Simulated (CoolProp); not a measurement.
A single-stage vapour-compression cycle with the fluid: evaporating at 266.15 K (dew point), condensing at 289.15 K (bubble point), superheat 2 K, subcooling 5 K, compressor efficiency 0.65, no pressure losses. The same conditions are run with several fluids, on thermodynamics alone (safety and materials aside).

Values from CoolProp's reference Helmholtz-energy equation of state of each fluid (CHF3 (R23): Penoncello 2003; R507A: Lemmon 2003; CH3F (R41): Lemmon 2006; neopentane: Lemmon 2006; R123: Younglove 1994; R125: Lemmon 2005). Blends and air are pseudo-pure fits.

```json
[
 {"fluid": "CHF3 (R23)", "cooling COP": "5.68", "pressure ratio": "1.84", "discharge temperature (K)": "309.4", "refrigerating effect (kJ/kg)": "123", "volumetric capacity (kJ/m³)": "11200"},
 {"fluid": "R507A", "cooling COP": "6.80", "pressure ratio": "2.02", "discharge temperature (K)": "300.6", "refrigerating effect (kJ/kg)": "145", "volumetric capacity (kJ/m³)": "3680"},
 {"fluid": "CH3F (R41)", "cooling COP": "6.29", "pressure ratio": "1.84", "discharge temperature (K)": "318.7", "refrigerating effect (kJ/kg)": "310", "volumetric capacity (kJ/m³)": "10400"},
 {"fluid": "neopentane", "cooling COP": "7.12", "pressure ratio": "2.38", "discharge temperature (K)": "295.5", "refrigerating effect (kJ/kg)": "292", "volumetric capacity (kJ/m³)": "520"},
 {"fluid": "R123", "cooling COP": "7.21", "pressure ratio": "2.75", "discharge temperature (K)": "304.7", "refrigerating effect (kJ/kg)": "168", "volumetric capacity (kJ/m³)": "274"},
 {"fluid": "R125", "cooling COP": "6.73", "pressure ratio": "2.02", "discharge temperature (K)": "298.2", "refrigerating effect (kJ/kg)": "117", "volumetric capacity (kJ/m³)": "3880"}
]
```
